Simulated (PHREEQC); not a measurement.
Dissolve 0.013 mol/kgw MnSO4, 0.025 mol/kgw CaCl2, 0.009 mol/kgw H2SO4 and 0.049 mol/kgw NaCl at 25 °C. Closed to the air; pH follows from the charge balance.

All values are PHREEQC results (ion-association model, phreeqc.dat), not measurements.

### Question
Give the saturation index SI = log(IAP/K) of Halite (NaCl), Gypsum (CaSO4:2H2O), before anything precipitates. Which could form?

### Answer
Halite -4.15; Gypsum -0.06. All of them are undersaturated. (pH 1.98.)
